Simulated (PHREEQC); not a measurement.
# Metal-bearing waste water (model solution)

A solution holds 0.088 mol/kgw CuSO4, 0.032 mol/kgw CaCl2, 0.0098 mol/kgw H2SO4 and 0.0066 mol/kgw Na2SO4, at 25 °C and 500 atm. Closed to the air; pH follows from the charge balance.

The numbers come from PHREEQC with the ion-association model, phreeqc.dat.

Problem. Give the saturation index SI = log(IAP/K) of Halite (NaCl), Gypsum (CaSO4:2H2O), before anything precipitates. Which could form?

Solution. Halite -5.05; Gypsum +0.15. Supersaturated: Gypsum. (pH 2.10.)

Under pressure, the constants of complexes without a molar volume in the database are unreliable.
